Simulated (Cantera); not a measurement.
**Equilibrium for carbon deposition, reforming and gasification: C + H2O + H2 + NH3**

Feed: 1 mol C, 0.59 mol H2O, 92 mol H2, 1.7 mol NH3, at 25.0 Pa.

Method: chemical equilibrium by Gibbs-energy minimisation in Cantera with the NASA 1993 tables (ideal gas, pure condensed phases). Candidate condensed phases: C, C6H6, C7H8, C8H18, H2O; 136 gas species. Rates play no part.

From 1900 K to 2050 K the condensed part is C(graphite). From 2200 K to 2950 K nothing is condensed. The main C-bearing gas is CO throughout.

| T (K) | log p H | log p H2 | log p N2 | log p CO | log p C | log p HCN | log p C2H2 (acetylene) | log p CN | n C(graphite) |
|---|---|---|---|---|---|---|---|---|---|
| 1900 | -4.92 | -3.63 | -5.69 | -5.83 | -11.50 | -6.67 | -7.05 | -9.69 | 0.251 |
| 2050 | -4.48 | -3.67 | -5.73 | -5.85 | -10.06 | -6.45 | -6.65 | -8.84 | 0.0648 |
| 2200 | -4.13 | -3.76 | -5.78 | -5.89 | -8.95 | -6.42 | -6.62 | -8.24 | 0 |
| 2350 | -3.88 | -3.94 | -5.84 | -5.95 | -8.01 | -6.49 | -6.75 | -7.76 | 0 |
| 2500 | -3.72 | -4.24 | -5.91 | -6.02 | -7.21 | -6.66 | -7.06 | -7.37 | 0 |
| 2650 | -3.65 | -4.64 | -5.95 | -6.08 | -6.66 | -7.01 | -7.79 | -7.17 | 0 |
| 2800 | -3.62 | -5.07 | -5.96 | -6.10 | -6.39 | -7.59 | -8.97 | -7.21 | 0 |
| 2950 | -3.61 | -5.49 | -5.96 | -6.11 | -6.32 | -8.27 | -10.38 | -7.41 | 0 |
log p: log10 of the partial pressure in bar; n: condensed amount in mol.
